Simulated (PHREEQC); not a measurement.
Predominance of Mn at 25 °C: total Mn 0.0005 mol/kgw, in an inert sodium salt; pH is set by adding NaOH or an inert acid, and the ionic strength runs from 0.10 to 0.25 mol/kgw over the map. No CO2 enters from the air. The second axis is pe, inside the stability field of water, with full redox equilibrium. Only these solids could form: Pyrochroite, Pyrolusite, Manganite, Hausmannite, Bixbyite.  Each point names the form that holds most of the Mn.

All values are PHREEQC results (ion-association model, wateq4f.dat), not measurements.

Question: At pe = -8.5, how does the predominant form change with pH (grid from 9 to 13, step 1)?

Answer: Mn+2 at pH 9; Pyrochroite (solid) at pH 10 to 13.

Question: At pe = 17, how does the predominant form change with pH (grid from 1 to 3, step 1)?

Answer: Mn+2 at pH 1 to 2; Pyrolusite (solid) at pH 3.

Phases and species missing from the database can't appear, and slow reactions may keep a real system off this map.
